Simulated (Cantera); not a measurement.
A closed system holds: 1 mol SiC, 4.7 mol H₂O, a varied amount of H₂, equilibrated at 2.10 Pa.

Cantera equilibrium calculation (NASA polynomials, part measured and part estimated; ideal gas, pure solids and liquids). Candidate condensed phases: C, C₆H₆, C₇H₈, C₈H₁₈, H₂O, Si, SiC, SiO₂; 123 gas species. The tables hold silica as quartz up to 1696 K and as liquid above; real silica turns to tridymite and cristobalite and melts near 1996 K. Equilibrium is a limit: real reactors are often held back by kinetics, nucleation or transport.

Q: What condenses at these points (T in °C, n(H₂) in mol): (1227, 230); (1227, 28); (1227, 43); (1077, 65); (1377, 350)?

A: 
```
T (°C)  n(H₂) in mol  condensed phases  Si condensed (%)
------  ------------  ----------------  ----------------
1227             230          gas only               0.0
1227              28              SiO₂              95.1
1227              43              SiO₂              89.8
1077              65              SiO₂              99.8
1377             350          gas only               0.0
```
